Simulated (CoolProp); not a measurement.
The fluid at 293.15 K and 6.16 MPa (liquid) is heated at constant pressure to 378.9 K. The same conditions are run with several fluids, on thermodynamics alone (safety and materials aside).

Model: reference Helmholtz-energy equation of state of each fluid (isopentane: Lemmon 2006; propylene: Lemmon 2013; R1224YDZ: Akasaka 2023; isobutane: Bücker 2006; propylene glycol: Eisenbach 2021), in CoolProp.

**Question.** Rank isopentane, propylene, R1224YDZ, isobutane, propylene glycol by heat (kJ/kg), highest first.

**Answer.** propylene (291), propylene glycol (231), isobutane (225), isopentane (210), R1224YDZ (104)

```csv
fluid,final phase,final density (kg/m³)
isopentane,liquid,538
propylene,supercritical,276
R1224YDZ,liquid,1140
isobutane,liquid,451
propylene glycol,liquid,972
```
